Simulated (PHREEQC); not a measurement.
0.026 g of hydrous ferric oxide (600 m²/g; 0.2 weak and 0.005 strong sites per Fe, Dzombak-Morel constants, diffuse double layer) in 1 kg of water with 0.1 mol/kgw of an inert sodium salt and 8.8e-05 mol/kgw CdCl2 and 1.7e-05 mol/kgw Ag2SO4, at 25 °C; the pH is set by adding NaOH or the inert anion's acid. Oxygen alone is held at its pressure in air (log pO2 = -0.68). CO2 from the air is kept out. No solid was allowed to form.

The series has 17 steps of pH, from 3 to 11.

The numbers come from PHREEQC with the ion-association model, wateq4f.dat.

Problem. Near which pH is half of the S sorbed, and on which side is more sorbed?

Solution. Near pH 4.3, with more sorbed at lower pH.

Along this series the solution becomes supersaturated in solids that the run did not let form, among them Cd(OH)2, Cerargyrite. The oxide is taken as insoluble; below pH 4 it would dissolve.
